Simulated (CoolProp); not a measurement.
A single-stage vapour-compression cycle with the fluid: evaporating at 288.15 K (dew point), condensing at 348.15 K (bubble point), superheat 5 K, subcooling 8 K, compressor efficiency 0.9, no pressure losses. The same conditions are run with several fluids, on thermodynamics alone (safety and materials aside).

Model: reference Helmholtz-energy equation of state of each fluid (R236EA: Rui 2013; propyne: Polt 1992; R236FA: Pan 2012; diethyl ether: Thol 2014; isobutene: Lemmon 2005; isohexane: Lemmon 2006), in CoolProp. The equations of Platzer and Polt are older, rougher fits.

| fluid | cooling COP | pressure ratio | discharge temperature (K) | refrigerating effect (kJ/kg) | volumetric capacity (kJ/m³) |
|---|---|---|---|---|---|
| R236EA | 3.21 | 6.20 | 348.1 | … | 924 |
| propyne | 3.50 | 4.67 | 374.4 | 356 | 2760 |
| R236FA | … | 5.77 | 348.1 | … | 1140 |
| diethyl ether | 3.51 | … | 348.1 | 258 | … |
| isobutene | 3.39 | 4.94 | 352.0 | … | 1370 |
| isohexane | 3.50 | 8.64 | 348.2 | … | 159 |

Question: Complete the blanks.

Answer: 
- R236EA, refrigerating effect (kJ/kg): 98.0
- R236FA, cooling COP: 3.11
- R236FA, refrigerating effect (kJ/kg): 88.5
- diethyl ether, pressure ratio: 7.35
- diethyl ether, volumetric capacity (kJ/m³): 387
- isobutene, refrigerating effect (kJ/kg): 249
- isohexane, refrigerating effect (kJ/kg): 241

The compression ends wet for: R236EA; R236FA; diethyl ether; isohexane.
